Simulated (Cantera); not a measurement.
Standard-state values (1 bar) from the NASA 1993 polynomials, evaluated with Cantera. Values are per mole of reaction as written; species without (g) are pure solids or liquids, kept so even where they would boil at 1 bar. VO: taken at fixed stoichiometry.

**Question.** Between 800 and 2600 K, where is each reaction favourable under standard conditions?
- 4 VO + 2 NO2(g) ⇌ N2(g) + 2 V2O4
- V2O3 ⇌ 2 V + 3 O(g)

**Answer.** 
- 4 VO + 2 NO2(g) ⇌ N2(g) + 2 V2O4: ΔG° is -1035 kJ at 800 K and -784 kJ at 2600 K; it stays negative (K > 1). ΔH° is -1103 kJ and ΔS° -122 J/K at 2600 K.
- V2O3 ⇌ 2 V + 3 O(g): ΔG° is 1612 kJ at 800 K and 849 kJ at 2600 K; it stays positive (K < 1). ΔH° is 1860 kJ and ΔS° 389 J/K at 2600 K.
